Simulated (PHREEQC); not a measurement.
PHREEQC input (ion-association model, wateq4f.dat):

```
SOLUTION 1
  temp 51
  units mol/kgw
  pH 7 charge
  Cl 0.22
  Ca 0.11
END
```

Output (species under 1e-08 mol/kgw left out):

```
Initial solution 1.

-----------------------------Solution composition------------------------------

	Elements           Molality       Moles

	Ca                1.100e-01   1.100e-01
	Cl                2.200e-01   2.200e-01

----------------------------Description of solution----------------------------

                                       pH  =   6.574      Charge balance
                                       pe  =   4.000
                        Activity of water  =   0.994
                 Ionic strength (mol/kgw)  =   3.300e-01
                       Mass of water (kg)  =   1.000e+00
                 Total alkalinity (eq/kg)  =   1.192e-14
                       Temperature (°C)  =  51.00
                  Electrical balance (eq)  =   3.474e-13
 Percent error, 100*(Cat-|An|)/(Cat+|An|)  =   0.00
                               Iterations  =   3
                                  Total H  = 1.110124e+02
                                  Total O  = 5.550622e+01

----------------------------Distribution of species----------------------------

                                               Log       Log       Log    mole V
   Species          Molality    Activity  Molality  Activity     Gamma  cm³/mol

   H+              3.460e-07   2.667e-07    -6.461    -6.574    -0.113      0.00
   OH-             3.208e-07   2.098e-07    -6.494    -6.678    -0.184     (0)
   H2O             5.551e+01   9.944e-01     1.744    -0.002     0.000     18.24
Ca            1.100e-01
   Ca+2            1.100e-01   2.928e-02    -0.959    -1.533    -0.575     (0)
   CaOH+           2.520e-08   1.812e-08    -7.599    -7.742    -0.143     (0)
Cl            2.200e-01
   Cl-             2.200e-01   1.456e-01    -0.658    -0.837    -0.179     (0)

------------------------------Saturation indices-------------------------------

  Phase               SI** log IAP   log K(324 K,   1 atm)

  H2(g)           -21.15    -24.40   -3.25  H2
  H2O(g)           -0.89     -0.00    0.89  H2O
  O2(g)           -32.83    -35.86   -3.03  O2
  Portlandite      -9.37     11.61   20.98  Ca(OH)2

**For a gas, SI = log10(fugacity). Fugacity = pressure * phi / 1 atm.
  For ideal gases, phi = 1.
```

Precipitation was switched off in this run. Complexes and solids missing from the database can't appear. Away from 25 °C the constants follow the database's enthalpies or fits; those with neither stay at their 25 °C values. Rows of some solids may be left out of the saturation table. The pe isn't typed and stays at its default of 4, so the indices of metals, sulfur and redox gases mean little. Solids whose constants lack an enthalpy keep their 25 °C log K in the table.
